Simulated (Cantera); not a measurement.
A closed system holds: 1 mol Al, 0.77 mol N2, a varied amount of H2, 0.76 mol H2O, held at 1.33 mbar.

Equilibrium computed with Cantera from the NASA thermochemical tables; the gas is ideal and each condensed phase is pure. Candidate condensed phases: Al, AlN, Al2O3, H2O; 35 gas species. Mutual solubility and eutectic melting of coexisting phases are not modelled. The numbers say what is thermodynamically allowed, not how fast it happens.

Stable condensed phases, one row left out:

```
T in °C \ n(H2) in mol
          36  50  70  97 130 190 260
   1477    A   A   A   A   A   A   A
   1427    B   B   A   A   A   A   A
   1377    B   B   B   B   B   A   A
   1277    B   B   B   B   B   B   B
   1227    B   B   B   B   B   B   B
   1177    B   B   B   B   B   B   B
   1127    B   B   B   B   B   B   B
   1077    B   B   B   B   B   B   B
```

A: Al2O3; B: AlN + Al2O3.

Question: Give the row for 1327 °C.

Answer: 36: AlN + Al2O3; 50: AlN + Al2O3; 70: AlN + Al2O3; 97: AlN + Al2O3; 130: AlN + Al2O3; 190: AlN + Al2O3; 260: AlN + Al2O3.
